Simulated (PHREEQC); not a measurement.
Make-up at 25 °C: 0.25 mol/kgw MgBr2 and 3.7e-05 mol/kgw K2SO4. Closed to the air; pH follows from the charge balance.

Model: Pitzer model, pitzer.dat, run in PHREEQC.

### Question
Give the saturation index SI = log(IAP/K) of Brucite (Mg(OH)2), Hexahydrite (MgSO4:6H2O), Epsomite (MgSO4:7H2O), before anything precipitates. Which could form?

### Answer
Brucite -5.52; Hexahydrite -5.23; Epsomite -4.95. All of them are undersaturated.

A positive SI says that a solid can form, not how fast.
